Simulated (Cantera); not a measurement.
# Thermodynamics of metals in furnace atmospheres, feed Pb + CO + H2 + NH3

A closed system holds: 1 mol Pb, 2.7 mol CO, 110 mol H2, 0.66 mol NH3, at 1.00 bar.

These are equilibrium values from Cantera (NASA tables, ideal gas, pure condensed phases), not measurements of a reactor. Candidate condensed phases: C, C6H6, C7H8, C8H18, H2O, Pb, PbO, PbO2, Pb3O4; 139 gas species. Equilibrium is a limit: real reactors are often held back by kinetics, nucleation or transport.

```csv
T (K),x H2,x CO,x CH4,x H2O,x Pb,x N2,x CO2,n Pb(l)
1025,0.959,0.0106,0.0136,0.0134,2.78e-5,0.00296,0.000191,0.997
1125,0.967,0.0183,0.00559,0.00549,0.000189,0.00292,9.42e-5,0.979
1225,0.970,0.0215,0.00227,0.00223,0.000935,0.00290,3.37e-5,0.894
1325,0.969,0.0226,0.00100,0.000992,0.00360,0.00289,1.24e-5,0.588
1425,0.964,0.0230,0.000486,0.000486,0.00870,0.00287,5.09e-6,0
1525,0.965,0.0232,0.000258,0.000265,0.00870,0.00286,2.37e-6,0
1625,0.965,0.0233,0.000145,0.000159,0.00869,0.00286,1.23e-6,0
1725,0.965,0.0234,8.37e-5,0.000105,0.00869,0.00286,7.25e-7,0
```
x: gas mole fraction; n: condensed amount in mol.

From 1025 K to 1325 K the condensed part is Pb(l). From 1425 K to 1725 K nothing is condensed. The main Pb-bearing gas is Pb throughout.
